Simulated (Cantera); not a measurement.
Standard-state values (1 bar) from the NASA 1993 polynomials, evaluated with Cantera. Values are per mole of reaction as written; species without (g) are pure solids or liquids, kept so even where they would boil at 1 bar.

a) 4 K + S₂(g) ⇌ 2 K₂S
b) 2 Mg + S₂(g) ⇌ 2 MgS
c) C + S₂(g) ⇌ CS₂(g)
d) 2 Pb + S₂(g) ⇌ 2 PbS

Problem. Order these by ΔG° at 1125 K, most negative first.

Solution. b (-604 kJ), a (-575 kJ), d (-127 kJ), c (-18 kJ)
